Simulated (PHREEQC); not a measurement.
0.019 mol of Pyrite (FeS2) reacts with 1 kg of water at 25 °C by the database's rate law, with log area 0.3 (m² per mol), exponents 0.67, 0.5 (O2) and -0.11 (H+). Oxygen is held at 0.21 atm. The system is closed to CO2. Precipitation was switched off in this run.

The numbers come from PHREEQC with the ion-association model, phreeqc.dat.

```csv
time (s),pH,dissolved Fe (mol/kgw),dissolved S (mol/kgw)
6250,6.35,1.32e-7,2.64e-7
12500,6.10,2.51e-7,5.03e-7
18750,5.94,3.65e-7,7.30e-7
25000,5.83,4.75e-7,9.51e-7
31250,5.75,5.83e-7,1.17e-6
37500,5.68,6.88e-7,1.38e-6
43750,5.62,7.92e-7,1.58e-6
56250,5.52,9.95e-7,1.99e-6
62500,5.48,1.10e-6,2.19e-6
68750,5.44,1.19e-6,2.39e-6
75000,5.41,1.29e-6,2.59e-6
81250,5.38,1.39e-6,2.78e-6
87500,5.35,1.49e-6,2.97e-6
93750,5.32,1.58e-6,3.17e-6
100000,5.30,1.68e-6,3.36e-6
```

Along this series the solution becomes supersaturated in solids that the run did not let form, among them Goethite.
